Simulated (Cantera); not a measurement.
What does this Cantera script print?

```python
import numpy as np
import cantera as ct

gas_names = [...]  # 113 gases of nasa_gas.yaml made of C, F, H, Si
cond_names = """
    C(gr) C6H6(L) C7H8(L) C8H18(L),n-octa Si(cr) Si(L) SiC(b)
""".split()


# ... load() reads the species with a 1 bar reference pressure and builds the phases ...
atoms = {
    'SiF4': {'Si': 1, 'F': 4},
    'C2H2': {'C': 2, 'H': 2},
    'H2': {'H': 2},
}
top_T = {'C(gr)': 4500, 'SiC(b)': 3050}  # K; cautious upper limits of use, not melting points


# ... equilibrate(T, P, feed) seeds the gas with the atoms and calls Mixture.equilibrate('TP', solver="vcs", rtol=1e-11, max_steps=5000) ...
results = []
P = 13332.2  # Pa
for T in [1298, 1448, 1598, 1748, 1898, 2048, 2198, 2348, 2498]:
    for m in [0.15, 0.36, 0.58, 0.8, 1, 1.2, 1.4]:
        feed = {'SiF4': 1, 'C2H2': m, 'H2': 810}  # mol
        mix = equilibrate(T, P, feed)
        results.append((T, P, feed, dict(zip(mix.species_names, mix.species_moles))))

for T, P, feed, n in results:
    print(f"{T:7g} {feed['C2H2']:10.4g}  " + (" + ".join(c for c in cond_names if n.get(c, 0) > 1e-12) or "gas only"))
```

Result:

```
   1298       0.15  SiC(b)
   1298       0.36  SiC(b)
   1298       0.58  C(gr) + SiC(b)
   1298        0.8  C(gr) + SiC(b)
   1298          1  C(gr) + SiC(b)
   1298        1.2  C(gr) + SiC(b)
   1298        1.4  C(gr) + SiC(b)
   1448       0.15  SiC(b)
   1448       0.36  SiC(b)
   1448       0.58  C(gr) + SiC(b)
   1448        0.8  C(gr) + SiC(b)
   1448          1  C(gr) + SiC(b)
   1448        1.2  C(gr) + SiC(b)
   1448        1.4  C(gr) + SiC(b)
   1598       0.15  SiC(b)
   1598       0.36  SiC(b)
   1598       0.58  C(gr) + SiC(b)
   1598        0.8  C(gr) + SiC(b)
   1598          1  C(gr) + SiC(b)
   1598        1.2  C(gr) + SiC(b)
   1598        1.4  C(gr) + SiC(b)
   1748       0.15  SiC(b)
   1748       0.36  SiC(b)
   1748       0.58  SiC(b)
   1748        0.8  C(gr) + SiC(b)
   1748          1  C(gr) + SiC(b)
   1748        1.2  C(gr) + SiC(b)
   1748        1.4  C(gr) + SiC(b)
   1898       0.15  SiC(b)
   1898       0.36  SiC(b)
   1898       0.58  SiC(b)
   1898        0.8  C(gr) + SiC(b)
   1898          1  C(gr) + SiC(b)
   1898        1.2  C(gr) + SiC(b)
   1898        1.4  C(gr) + SiC(b)
   2048       0.15  SiC(b)
   2048       0.36  SiC(b)
   2048       0.58  SiC(b)
   2048        0.8  SiC(b)
   2048          1  SiC(b)
   2048        1.2  SiC(b)
   2048        1.4  C(gr) + SiC(b)
   2198       0.15  gas only
   2198       0.36  gas only
   2198       0.58  SiC(b)
   2198        0.8  SiC(b)
   2198          1  SiC(b)
   2198        1.2  SiC(b)
   2198        1.4  SiC(b)
   2348       0.15  gas only
   2348       0.36  gas only
   2348       0.58  gas only
   2348        0.8  gas only
   2348          1  gas only
   2348        1.2  gas only
   2348        1.4  gas only
   2498       0.15  gas only
   2498       0.36  gas only
   2498       0.58  gas only
   2498        0.8  gas only
   2498          1  gas only
   2498        1.2  gas only
   2498        1.4  gas only
```

Equilibrium computed with Cantera from the NASA thermochemical tables; the gas is ideal and each condensed phase is pure. The tables' values for SiF2, SiF3 are old estimates.
